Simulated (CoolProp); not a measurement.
A single-stage vapour-compression cycle with the fluid: evaporating at 315.15 K (dew point), condensing at 342.15 K (bubble point), superheat 2 K, subcooling 5 K, compressor efficiency 0.9, no pressure losses. The same conditions are run with several fluids, on thermodynamics alone (safety and materials aside).

Model: reference Helmholtz-energy equation of state of each fluid (n-heptane: Span 2003; benzene: Thol 2012; 1,2-dichloroethane: Thol 2015; CH2F2 (R32): Tillner-Roth 1997; R1336mzz(Z): McLinden 2020; isopentane: Lemmon 2006), in CoolProp.

| fluid | cooling COP | pressure ratio | discharge temperature (K) | refrigerating effect (kJ/kg) | volumetric capacity (kJ/m³) |
|---|---|---|---|---|---|
| n-heptane | 9.82 | ? | 342.1 | 306 | 159 |
| benzene | 10.0 | ? | ? | ? | ? |
| 1,2-dichloroethane | 10.1 | 2.79 | 354.9 | 319 | 272 |
| CH2F2 (R32) | ? | 1.84 | 362.1 | 186 | ? |
| R1336mzz(Z) | 9.57 | 2.32 | 342.2 | 134 | 1220 |
| isopentane | 9.63 | 2.15 | 342.2 | 282 | 1320 |

Complete the blanks.


- n-heptane, pressure ratio: 2.90
- benzene, pressure ratio: 2.69
- benzene, discharge temperature (K): 350.6
- benzene, refrigerating effect (kJ/kg): 384
- benzene, volumetric capacity (kJ/m³): 304
- CH2F2 (R32), cooling COP: 7.71
- CH2F2 (R32), volumetric capacity (kJ/m³): 14100

The compression ends wet for: n-heptane; R1336mzz(Z); isopentane.
